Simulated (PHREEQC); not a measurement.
A solution holds 0.0065 mol SrCl2, 0.036 mol Na2SO4 and 0.00033 mol KCl per kg of water, at 20 °C. Closed to the air; pH follows from the charge balance.

The numbers come from PHREEQC with the ion-association model, phreeqc.dat.

Precipitation was switched off in this run.

Predict the ionic strength, density, specific conductance.

ionic strength 0.110 mol/kgw; density 1.004 g/cm³; specific conductance 6530 µS/cm.

In which forms is Sr present?

Sr+2 57 %, SrSO4 43 % of the Sr.

The solution is supersaturated, for example in Celestite, so a real one may precipitate; this is no full list. Species that the database lacks are ignored.
